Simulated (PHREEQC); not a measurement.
Part of a PHREEQC output (ion-association model, phreeqc.dat) (species under 1e-09 mol/kgw left out):

```
Initial solution 1.

-----------------------------Solution composition------------------------------

	Elements           Molality       Moles

	C(4)              3.900e-03   3.900e-03
	Cl                6.700e-03   6.700e-03
	F                 1.700e-01   1.700e-01
	Na                1.806e-01   1.806e-01

----------------------------Description of solution----------------------------

                                       pH  =   7.940      Charge balance
                                       pe  =   4.000
    Specific Conductance (µS/cm,  25°C)  = 14487
                        Density (g/cm³)  =   1.00492
                               Volume (L)  =   1.00292
                        Activity of water  =   0.994
                 Ionic strength (mol/kgw)  =   1.721e-01
                       Mass of water (kg)  =   1.000e+00
                 Total alkalinity (eq/kg)  =   3.900e-03
                       Total CO2 (mol/kg)  =   3.900e-03
                       Temperature (°C)  =  25.00
                  Electrical balance (eq)  =   7.141e-14
 Percent error, 100*(Cat-|An|)/(Cat+|An|)  =   0.00
                               Iterations  =   7
                                  Total H  = 1.110162e+02
                                  Total O  = 5.551785e+01

----------------------------Distribution of species----------------------------

                                               Log       Log       Log    mole V
   Species          Molality    Activity  Molality  Activity     Gamma  cm³/mol

   OH-             1.218e-06   8.761e-07    -5.914    -6.057    -0.143     -3.56
   H+              1.429e-08   1.148e-08    -7.845    -7.940    -0.095      0.00
   H2O             5.551e+01   9.940e-01     1.744    -0.003     0.000     18.07
C(4)          3.900e-03
   HCO3-           3.574e-03   2.699e-03    -2.447    -2.569    -0.122     25.44
   NaHCO3          1.896e-04   1.972e-04    -3.722    -3.705     0.017      1.80
   CO2             6.739e-05   7.011e-05    -4.171    -4.154     0.017     34.43
   NaCO3-          3.542e-05   2.667e-05    -4.451    -4.574    -0.123      0.14
   CO3-2           3.387e-05   1.102e-05    -4.470    -4.958    -0.488     -3.75
Cl            6.700e-03
   Cl-             6.700e-03   4.869e-03    -2.174    -2.313    -0.139     18.43
F             1.700e-01
   F-              1.616e-01   1.162e-01    -0.791    -0.935    -0.143     -0.95
   NaF             8.353e-03   8.690e-03    -2.078    -2.061     0.017      7.26
   HF              1.924e-06   2.002e-06    -5.716    -5.699     0.017     12.50
   HF2-            1.185e-06   8.927e-07    -5.926    -6.049    -0.123     22.42
Na            1.806e-01
   Na+             1.720e-01   1.299e-01    -0.764    -0.886    -0.122     -0.97
   NaF             8.353e-03   8.690e-03    -2.078    -2.061     0.017      7.26
   NaHCO3          1.896e-04   1.972e-04    -3.722    -3.705     0.017      1.80
   NaCO3-          3.542e-05   2.667e-05    -4.451    -4.574    -0.123      0.14

------------------------------Saturation indices-------------------------------

  Phase               SI** log IAP   log K(298 K,   1 atm)

  CO2(g)           -2.69     -4.15   -1.47  CO2
  H2(g)           -23.93    -27.03   -3.10  H2
  H2O(g)           -1.51     -0.00    1.50  H2O
  Halite           -4.77     -3.20    1.57  NaCl
  O2(g)           -35.43    -38.33   -2.89  O2

**For a gas, SI = log10(fugacity). Fugacity = pressure * phi / 1 atm.
  For ideal gases, phi = 1.
```

Question: What share of the Na does its main species hold, and what mean charge does dissolved Na carry?

Answer: Na+ holds 95 % of the Na; over all its species the charge per Na is 0.95.

No solid was allowed to form. Rows of some solids may be left out of the saturation table. The pe isn't typed and stays at its default of 4, so the indices of metals, sulfur and redox gases mean little.
